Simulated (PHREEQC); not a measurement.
Predominance of Cd at 25 °C: total Cd 2e-05 mol/kgw, S(6) 0.0072, in an inert sodium salt; pH is set by adding NaOH or an inert acid, and the ionic strength runs from 0.029 to 0.42 mol/kgw over the map. No CO2 enters from the air. The second axis is log10 of total C(4) in mol/kgw; Cd is present as Cd, under 0.21 atm of O2. The run lets Cd(OH)2, Otavite precipitate or redissolve, and no other solid.  Each point names the form that holds most of the Cd.

Computed with PHREEQC (ion-association model, wateq4f.dat).

```
log total C(4) | pH from 2 to 12 in steps of 0.62
    -1 | AAAAAABBBBBBBBBBC
  -1.5 | AAAAAAABBBBBBBBBC
    -2 | AAAAAAABBBBBBBBBC
  -2.5 | AAAAAAAABBBBBBBBC
    -3 | AAAAAAAABBBBBBBCC
  -3.5 | AAAAAAAAABBBBBBCC
    -4 | AAAAAAAAAABBBBCCC
  -4.5 | AAAAAAAAAAABBBCCC
    -5 | AAAAAAAAAAAABCCCC
  -5.5 | AAAAAAAAAAAAACCCC
    -6 | AAAAAAAAAAAAACCCC
  -6.5 | AAAAAAAAAAAAACCCC
    -7 | AAAAAAAAAAAAACCCC
```

Key: A = Cd+2, B = Otavite (solid), C = Cd(OH)2 (solid).

Phases and species missing from the database can't appear, and slow reactions may keep a real system off this map.
